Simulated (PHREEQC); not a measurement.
Consider water at 69 °C with 63 mmol/kgw HNO3, 0.01 mmol/kgw H4SiO4 and 6 mmol/kgw KH2PO4. Closed to the air; pH follows from the charge balance.

Equilibrium calculation in PHREEQC: ion-association model, phreeqc.dat.

Give the saturation index SI = log(IAP/K) of SiO2(a) (SiO2), Quartz (SiO2), Chalcedony (SiO2), before anything precipitates. Which could form?

SiO2(a) -2.60; Quartz -1.58; Chalcedony -1.89. All of them are undersaturated. (pH 1.32.)

Away from 25 °C the constants follow the database's enthalpies or fits; those with neither stay at their 25 °C values.
